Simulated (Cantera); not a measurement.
Input (Python, Cantera) and output of one run.

```python
import numpy as np
import cantera as ct

gas_names = """
    O3 NO2 NO N2O B2O3 B2O2 N2
""".split()
cond_names = """
    BN(s) B(b) B(L)
""".split()


# ... load() reads the species with a 1 bar reference pressure and builds the phases ...
species = {s.name: s for s in load("nasa_gas.yaml", gas_names) + load("nasa_condensed.yaml", cond_names)}
# Each term lists the table entries of one substance; the one whose range holds T is used.
reactions = {
    '3 BN + 2 O3(g) = 3 NO2(g) + 3 B':
        [(-3, ['BN(s)']), (-2, ['O3']), (3, ['NO2']), (3, ['B(b)', 'B(L)'])],
    '2 BN + 8 NO(g) = 5 N2O(g) + B2O3(g)':
        [(-2, ['BN(s)']), (-8, ['NO']), (5, ['N2O']), (1, ['B2O3'])],
    '2 BN + 2 N2O(g) = B2O2(g) + 3 N2(g)':
        [(-2, ['BN(s)']), (-2, ['N2O']), (1, ['B2O2']), (3, ['N2'])],
}


def pick(names, T):
    return next(species[n] for n in names if species[n].thermo.min_temp <= T <= species[n].thermo.max_temp)


results = []
for label, terms in reactions.items():
    print(label)
    print("     T/K   dH/kJ  dS/(J/K)   dG/kJ   log10 K")
    for T in [2398, 2423, 2448, 2473, 2498, 2523, 2548, 2573, 2598, 2623]:
        used = [(nu, pick(names, T)) for nu, names in terms]
        dH = sum(nu * s.thermo.h(T) for nu, s in used) / 1e6
        dS = sum(nu * s.thermo.s(T) for nu, s in used) / 1e3
        dG = dH - T * dS / 1e3
        logK = -dG * 1e6 / (ct.gas_constant * T * np.log(10))
        results.append((label, T, dH, dS, dG, logK, [s.name for _, s in used]))
        print(f"{T:8g} {dH:8.1f} {dS:8.1f} {dG:8.1f} {logK:8.2f}")
```

Result:

```
3 BN + 2 O3(g) = 3 NO2(g) + 3 B
     T/K   dH/kJ  dS/(J/K)   dG/kJ   log10 K
    2398    694.9    262.8     64.7    -1.41
    2423    694.1    262.5     58.1    -1.25
    2448    693.3    262.1     51.6    -1.10
    2473    692.5    261.8     45.0    -0.95
    2498    691.6    261.5     38.5    -0.80
    2523    690.7    261.1     31.9    -0.66
    2548    689.8    260.8     25.4    -0.52
    2573    688.9    260.4     18.9    -0.38
    2598    688.0    260.0     12.4    -0.25
    2623    687.0    259.7      5.9    -0.12
2 BN + 8 NO(g) = 5 N2O(g) + B2O3(g)
     T/K   dH/kJ  dS/(J/K)   dG/kJ   log10 K
    2398   -631.0   -315.9    126.4    -2.75
    2423   -630.5   -315.7    134.3    -2.90
    2448   -630.0   -315.4    142.2    -3.03
    2473   -629.5   -315.2    150.1    -3.17
    2498   -628.9   -315.0    158.0    -3.30
    2523   -628.4   -314.8    165.8    -3.43
    2548   -627.9   -314.6    173.7    -3.56
    2573   -627.4   -314.4    181.6    -3.69
    2598   -626.8   -314.2    189.4    -3.81
    2623   -626.3   -314.0    197.3    -3.93
2 BN + 2 N2O(g) = B2O2(g) + 3 N2(g)
     T/K   dH/kJ  dS/(J/K)   dG/kJ   log10 K
    2398   -160.8    322.6   -934.4    20.35
    2423   -161.5    322.3   -942.4    20.32
    2448   -162.2    322.0   -950.5    20.28
    2473   -162.9    321.7   -958.5    20.25
    2498   -163.6    321.4   -966.6    20.21
    2523   -164.3    321.2   -974.6    20.18
    2548   -165.0    320.9   -982.6    20.14
    2573   -165.7    320.6   -990.6    20.11
    2598   -166.4    320.3   -998.6    20.08
    2623   -167.2    320.1  -1006.6    20.05
```

Cantera with NASA thermochemical tables; ideal gases at 1 bar, condensed phases pure. Condensed species are held in their standard states even where they would react or evaporate.
